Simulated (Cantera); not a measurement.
A perfectly stirred reactor is fed with 2.48 % C2H6, 2.01 % O2, 95.5 % N2, equivalence ratio 4.3, at 4.64 atm; it is held at 1125 K, and followed from long to short residence time.

Cantera simulation using GRI-Mech 3.0 (53 species, 325 reactions); the numbers are that mechanism's predictions, not measurements. The temperature is held fixed by assumption; the heat of reaction is taken as removed at once.

Problem. Predict: x(C2H6) at τ = 3.10 s; x(O2) at τ = 3.10 s; x(H2O) at τ = 3.10 s; x(H) at τ = 3.10 s; x(C2H6) at τ = 0.120 s; x(O2) at τ = 0.120 s; x(H2O) at τ = 0.120 s; x(H) at τ = 0.120 s.

Solution. 
```json
{
  "x(C2H6) at τ = 3.10 s": "0.000644",
  "x(O2) at τ = 3.10 s": "0.000279",
  "x(H2O) at τ = 3.10 s": "0.0108",
  "x(H) at τ = 3.10 s": "1.76e-7",
  "x(C2H6) at τ = 0.120 s": "0.00242",
  "x(O2) at τ = 0.120 s": "0.00148",
  "x(H2O) at τ = 0.120 s": "0.0134",
  "x(H) at τ = 0.120 s": "6.57e-7"
}
```
